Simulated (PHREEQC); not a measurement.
0.79 g of hydrous ferric oxide (600 m²/g; 0.2 weak and 0.005 strong sites per Fe, Dzombak-Morel constants, diffuse double layer) in 1 kg of water with 0.05 mol/kgw of an inert sodium salt and 0.11 mmol/kgw MnCl2 and 0.33 mmol/kgw Na2SO4, at 25 °C; the pH is set by adding NaOH or the inert anion's acid. The system is closed to oxygen. CO2 from the air is kept out. Precipitation was switched off in this run.

Base run: PHREEQC, ion-association model, wateq4f.dat. Each further column changes one thing. The table gives S sorbed (%).

```json
[
 {"pH": "3", "base": "99.4", "no electrostatic term (-no_edl)": "0.2", "background salt from 0.05 to 0.005 mol/kgw": "100.0", "oxide from 0.79 to 4 g/kgw": "100.0", "0.0014 mol/kgw BaCl2 added": "99.2"},
 {"pH": "3.67", "base": "99.2", "no electrostatic term (-no_edl)": "0.2", "background salt from 0.05 to 0.005 mol/kgw": "100.0", "oxide from 0.79 to 4 g/kgw": "100.0", "0.0014 mol/kgw BaCl2 added": "99.0"},
 {"pH": "5", "base": "94.4", "no electrostatic term (-no_edl)": "0.2", "background salt from 0.05 to 0.005 mol/kgw": "99.1", "oxide from 0.79 to 4 g/kgw": "99.8", "0.0014 mol/kgw BaCl2 added": "93.4"},
 {"pH": "5.67", "base": "78.9", "no electrostatic term (-no_edl)": "0.2", "background salt from 0.05 to 0.005 mol/kgw": "92.0", "oxide from 0.79 to 4 g/kgw": "98.6", "0.0014 mol/kgw BaCl2 added": "76.8"},
 {"pH": "6.33", "base": "48.5", "no electrostatic term (-no_edl)": "0.2", "background salt from 0.05 to 0.005 mol/kgw": "65.6", "oxide from 0.79 to 4 g/kgw": "90.9", "0.0014 mol/kgw BaCl2 added": "46.3"},
 {"pH": "7.67", "base": "2.7", "no electrostatic term (-no_edl)": "0.4", "background salt from 0.05 to 0.005 mol/kgw": "5.3", "oxide from 0.79 to 4 g/kgw": "10.1", "0.0014 mol/kgw BaCl2 added": "2.6"},
 {"pH": "8.33", "base": "0.2", "no electrostatic term (-no_edl)": "0.3", "background salt from 0.05 to 0.005 mol/kgw": "0.4", "oxide from 0.79 to 4 g/kgw": "0.8", "0.0014 mol/kgw BaCl2 added": "0.3"},
 {"pH": "9", "base": "0.0", "no electrostatic term (-no_edl)": "0.2", "background salt from 0.05 to 0.005 mol/kgw": "0.0", "oxide from 0.79 to 4 g/kgw": "0.1", "0.0014 mol/kgw BaCl2 added": "0.0"},
 {"pH": "10.33", "base": "0.0", "no electrostatic term (-no_edl)": "0.0", "background salt from 0.05 to 0.005 mol/kgw": "0.0", "oxide from 0.79 to 4 g/kgw": "0.0", "0.0014 mol/kgw BaCl2 added": "0.0"},
 {"pH": "11", "base": "0.0", "no electrostatic term (-no_edl)": "0.0", "background salt from 0.05 to 0.005 mol/kgw": "0.0", "oxide from 0.79 to 4 g/kgw": "0.0", "0.0014 mol/kgw BaCl2 added": "0.0"}
]
```

The oxide is taken as insoluble; below pH 4 it would dissolve. In at least one series the solution becomes supersaturated in solids that the run did not let form, among them Barite.
